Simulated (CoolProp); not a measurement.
The fluid at 298.15 K and 0.00663 MPa expands adiabatically to 0.0013 MPa with isentropic efficiency 1. The same conditions are run with several fluids, on thermodynamics alone (safety and materials aside).

The numbers come from the reference Helmholtz-energy equation of state of each fluid (ethanol: Schroeder 2014; CH3F (R41): Lemmon 2006; R1123: Akasaka 2020; fluorine: de Reuck 1990; R143a: Lemmon and Jacobsen 2000) in CoolProp.

```
fluid       work (kJ/kg)  final temperature (K)                       final phase  final density (kg/m³)
----------  ------------  ---------------------  --------------------------------  ---------------------
ethanol                ?                  270.2  two-phase, vapour fraction 0.954                 0.0280
CH3F (R41)          98.8                  203.2                               gas                      ?
R1123                  ?                  241.8                               gas                 0.0531
fluorine               ?                  190.7                               gas                 0.0312
R143a               43.9                      ?                               gas                 0.0530
```

### Question
What belongs in the gaps?

### Answer

- ethanol, work (kJ/kg): 81.1
- CH3F (R41), final density (kg/m³): 0.0262
- R1123, work (kJ/kg): 44.5
- fluorine, work (kJ/kg): 85.9
- R143a, final temperature (K): 247.9
